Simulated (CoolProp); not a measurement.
A simple Rankine cycle with 1-butene: condensing at 312.15 K, boiler at 2.64 MPa, turbine inlet 524 K, turbine efficiency 0.9, pump efficiency 0.7, no recuperator. Each further row changes one setting.

Computed with CoolProp (reference Helmholtz-energy equation of state, Lemmon 2005). It is a short technical equation, of lower accuracy than the large ones.

| case | thermal efficiency (%) | net work (kJ/kg) | heat in (kJ/kg) | turbine exit temperature (K) | volume ratio over the turbine |
|---|---|---|---|---|---|
| as stated | 13.9 | 104 | 746 | 465.0 | 5.77 |
| condensing temperature 304.15 K | 15.3 | 117 | 765 | 458.3 | 7.16 |
| boiler pressure 1.85 MPa | 11.4 | 86.6 | 758 | 478.1 | 4.01 |
| turbine efficiency 0.8 | 12.3 | 91.5 | 746 | 470.5 | 5.84 |
